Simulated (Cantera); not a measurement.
What does this Cantera script print?

```python
import numpy as np
import cantera as ct

gas = ct.Solution("gri30.yaml")
gas.TPX = 423, 230000, {'C2H6': 1, 'O2': 3.5, 'N2': 11.5}
flame = ct.FreeFlame(gas, width=0.022)
flame.set_refine_criteria(ratio=3, slope=0.08, curve=0.16)
flame.transport_model = "mixture-averaged"
flame.solve(loglevel=0, auto=True)
z, T = flame.grid, flame.T
thick = (T[-1] - T[0]) / np.gradient(T, z).max()
show = ['C2H6', 'O2', 'CH3', 'CH2', 'HCN', 'H2']
print(f"laminar burning velocity  {flame.velocity[0] * 100:.3f} cm/s")
print(f"burnt temperature         {T[-1]:.1f} K")
print(f"thermal thickness         {thick * 1e3:.4f} mm")
print(f"grid points               {len(z)}")
z0 = z[flame.heat_release_rate.argmax()]
print(f"{'z/mm':>9s}{'T/K':>9s}{'u/(m/s)':>9s}" + "".join(f"{s:>11s}" for s in show))
rows = []
for k in (-3, -2, -1.5, -1, -0.5, -0.25, 0, 0.25, 0.5, 1, 2, 4, 8):
    zz = z0 + k * thick
    rows.append([k * thick, np.interp(zz, z, T), np.interp(zz, z, flame.velocity),
                 *(np.interp(zz, z, flame.X[gas.species_index(s)]) for s in show)])
    print(f"{rows[-1][0] * 1e3:9.3f}{rows[-1][1]:9.1f}{rows[-1][2]:9.3f}" + "".join(f"{x:11.3e}" for x in rows[-1][3:]))
```

Result:

```
laminar burning velocity  77.007 cm/s
burnt temperature         2449.3 K
thermal thickness         0.1435 mm
grid points               153
     z/mm      T/K  u/(m/s)       C2H6         O2        CH3        CH2        HCN         H2
   -0.431    423.2    0.771  6.244e-02  2.185e-01  2.971e-11  2.216e-22  7.214e-11  9.458e-04
   -0.287    424.6    0.775  6.234e-02  2.181e-01  2.111e-10  3.367e-20  6.049e-10  2.517e-03
   -0.215    431.1    0.789  6.213e-02  2.171e-01  1.521e-09  7.482e-18  4.303e-09  4.663e-03
   -0.144    485.6    0.895  6.085e-02  2.116e-01  7.072e-08  2.252e-14  5.528e-08  9.172e-03
   -0.072    905.0    1.712  4.515e-02  1.719e-01  1.264e-04  3.686e-08  8.105e-07  1.687e-02
   -0.036   1372.4    2.658  2.032e-02  1.244e-01  1.796e-03  5.325e-06  2.142e-06  2.073e-02
    0.000   1810.7    3.572  1.392e-03  7.174e-02  2.254e-03  7.191e-05  4.285e-06  2.087e-02
    0.036   1997.2    3.942  4.224e-06  4.155e-02  2.086e-04  2.582e-05  3.882e-06  1.597e-02
    0.072   2060.0    4.046  2.315e-09  3.034e-02  9.492e-06  1.540e-06  1.606e-06  1.333e-02
    0.144   2133.2    4.159  2.193e-14  2.370e-02  3.172e-08  4.725e-09  1.998e-07  1.246e-02
    0.287   2221.0    4.303  1.106e-19  1.956e-02  5.881e-12  1.006e-12  5.376e-09  1.130e-02
    0.574   2310.6    4.452  3.178e-27  1.594e-02  3.536e-15  1.071e-15  3.924e-11  9.271e-03
    1.148   2383.3    4.570  2.638e-29  1.273e-02  1.800e-15  6.032e-16  3.066e-11  7.369e-03
```

Model: GRI-Mech 3.0 (53 species, 325 reactions), integrated in Cantera. Burning velocities carry a grid error of a few per cent, more on coarse grids.
